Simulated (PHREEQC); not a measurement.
PHREEQC input (Pitzer model, pitzer.dat):

```
SOLUTION 1
  temp 25
  units mol/kgw
  pH 7 charge
  Cl 0.5
  Ca 0.25
END
SELECTED_OUTPUT 1
  -reset false
  -pH true
  -pe true
  -ionic_strength true
  -water true
  -totals Ca Cl K
  -molalities H+ K+ Ca+2 Cl- OH-
  -equilibrium_phases Sylvite Portlandite
PRINT
  -reset false
USE solution 1
REACTION_PRESSURE 1
  1 50 100 200 300 400 500 600 800 1000
EQUILIBRIUM_PHASES 1
  Sylvite 0 30
  Portlandite 0 0
END
```

Selected output (columns that matter, 10 of 10 rows; P (atm) added in front):

```
P (atm)	pH	mu	Cl	K	m_H+	m_K+	m_Cl-	m_OH-	Sylvite
1	6.7528	5.2406	4.9906	4.4906	8.4107e-08	4.4906	4.9906	8.4107e-08	25.509
50	6.7465	5.2602	5.0102	4.5102	8.4929e-08	4.5102	5.0102	8.4929e-08	25.49
100	6.7402	5.2788	5.0288	4.5288	8.5759e-08	4.5288	5.0288	8.5759e-08	25.471
200	6.7281	5.3124	5.0624	4.5624	8.7397e-08	4.5624	5.0624	8.7397e-08	25.438
300	6.7169	5.3416	5.0916	4.5916	8.9009e-08	4.5916	5.0916	8.9009e-08	25.408
400	6.7062	5.3667	5.1167	4.6167	9.0597e-08	4.6167	5.1167	9.0597e-08	25.383
500	6.6962	5.3882	5.1382	4.6382	9.2165e-08	4.6382	5.1382	9.2165e-08	25.362
600	6.6868	5.4063	5.1563	4.6563	9.3713e-08	4.6563	5.1563	9.3713e-08	25.344
800	6.6693	5.4341	5.1841	4.6841	9.6763e-08	4.6841	5.1841	9.6763e-08	25.316
1000	6.6534	5.453	5.203	4.703	9.9759e-08	4.703	5.203	9.9759e-08	25.297
```
